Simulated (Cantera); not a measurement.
Charge: 1 mol CCl₄, 0.26 mol HCl, at 1698.15 K and 100000 Pa.

Method: chemical equilibrium by Gibbs-energy minimisation in Cantera with the NASA 1993 tables (ideal gas, pure condensed phases). Candidate condensed phases: C, C₆H₆, C₇H₈, C₈H₁₈; 91 gas species. Rates play no part.

Base state: Cl₂ 0.731, Cl 0.163, HCl 0.106, C₂Cl₂ 4.95e-5, CCl₄ 4.93e-5, CCl₃ 1.86e-5 (mole fractions); condensed: C(graphite).

Question: What changes in the equilibrium state with this change: temperature from 1698.15 K to 3223.15 K?

Answer: 
```json
[
 {"species": "Cl", "before": "0.163", "after": "0.930"},
 {"species": "HCl", "before": "0.106", "after": "0.0566"},
 {"species": "Cl₂", "before": "0.731", "after": "0.00463"},
 {"species": "C₃", "before": "<1e-9", "after": "0.00284"},
 {"species": "C", "before": "<1e-9", "after": "0.000365"},
 {"species": "H", "before": "1.06e-8", "after": "0.00366"},
 {"species": "C₂", "before": "<1e-9", "after": "0.000301"},
 {"species": "C(graphite), mol", "before": "1.000", "after": "0.950"}
]
```
The tables' values for CCl are old estimates; treat these amounts as uncertain.
